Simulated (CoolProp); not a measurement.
A single-stage vapour-compression cycle with the fluid: evaporating at 281.15 K (dew point), condensing at 337.15 K (bubble point), superheat 0 K, subcooling 2 K, compressor efficiency 0.6, no pressure losses. The same conditions are run with several fluids, on thermodynamics alone (safety and materials aside).

Values from CoolProp's reference Helmholtz-energy equation of state of each fluid (R1233zd(E): Akasaka 2022; n-perfluorohexane: Gao 2022; R1234ze(E): Thol 2016; R142b: Lemmon 2006; c-C4F8 (RC318): Platzer 1990; trans-2-butene: Lemmon 2005). The equations of Platzer and Polt are older, rougher fits.

| fluid | cooling COP | pressure ratio | discharge temperature (K) | refrigerating effect (kJ/kg) | volumetric capacity (kJ/m³) |
|---|---|---|---|---|---|
| R1233zd(E) | … | 6.42 | 357.0 | 134 | 524 |
| n-perfluorohexane | 1.72 | 9.64 | 337.1 | … | 77.3 |
| R1234ze(E) | 2.08 | 4.87 | 350.9 | … | 1570 |
| R142b | 2.32 | … | … | 140 | 1250 |
| c-C4F8 (RC318) | 1.76 | 5.30 | 337.1 | 49.7 | 795 |
| trans-2-butene | 2.37 | 5.21 | 358.7 | … | 898 |

Question: What belongs in the gaps?

Answer: 
- R1233zd(E), cooling COP: 2.38
- n-perfluorohexane, refrigerating effect (kJ/kg): 40.0
- R1234ze(E), refrigerating effect (kJ/kg): 102
- R142b, pressure ratio: 4.99
- R142b, discharge temperature (K): 361.2
- trans-2-butene, refrigerating effect (kJ/kg): 269

The compression ends wet for: n-perfluorohexane; c-C4F8 (RC318).
